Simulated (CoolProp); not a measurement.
The fluid at 293.15 K and 1.29 MPa is throttled through a valve to 0.418 MPa with no heat exchange. The same conditions are run with several fluids, on thermodynamics alone (safety and materials aside).

Values from CoolProp's reference Helmholtz-energy equation of state of each fluid (dodecamethylcyclohexasiloxane (D6): Colonna 2008; R1234ze(Z): Akasaka 2019; cis-2-butene: Lemmon 2005; methanol: de Reuck 1993; R142b: Lemmon 2006).

| fluid | temperature change (K) | final density (kg/m³) |
|---|---|---|
| dodecamethylcyclohexasiloxane (D6) | +0.4 | 974 |
| R1234ze(Z) | +0.2 | 1240 |
| cis-2-butene | +0.3 | 621 |
| methanol | +0.3 | 791 |
| R142b | +0.2 | 1120 |
